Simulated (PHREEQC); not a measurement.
0.46 g of hydrous ferric oxide (600 m²/g; 0.2 weak and 0.005 strong sites per Fe, Dzombak-Morel constants, diffuse double layer) in 1 kg of water with 0.01 mol/kgw of an inert sodium salt and 1.8e-05 mol/kgw CuCl2 and 3.2e-05 mol/kgw CaCl2, at 25 °C; the pH is set by adding NaOH or the inert anion's acid. O2 is buffered at 0.21 atm. The system is closed to CO2. No solid was allowed to form.

The series has 17 steps of pH, from 3 to 9.

Computed with PHREEQC (ion-association model, wateq4f.dat).

Question: Near which pH is half of the Cu sorbed, and on which side is more sorbed?

Answer: Near pH 4.8, with more sorbed at higher pH.

Question: Near which pH is half of the Ca sorbed, and on which side is more sorbed?

Answer: Near pH 8.4, with more sorbed at higher pH.

The database's constant for dissolved Cu(OH)2 is higher than later reviews accept. The oxide is taken as insoluble; below pH 4 it would dissolve.
